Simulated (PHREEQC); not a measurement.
Consider water at 20 °C with 0.031 mol/kgw H2SO4, 9.6e-06 mol/kgw Al2(SO4)3 and 0.15 mol/kgw Fe2(SO4)3. Closed to the air; pH follows from the charge balance.

Computed with PHREEQC (ion-association model, phreeqc.dat).

Give the saturation index SI = log(IAP/K) of Goethite (FeOOH), Fe(OH)3(a) (Fe(OH)3), Hematite (Fe2O3), before anything precipitates. Which could form?

Goethite +3.32; Fe(OH)3(a) -2.39; Hematite +8.63. Supersaturated: Goethite, Hematite. (pH 1.88.)

A positive SI says that a solid can form, not how fast.
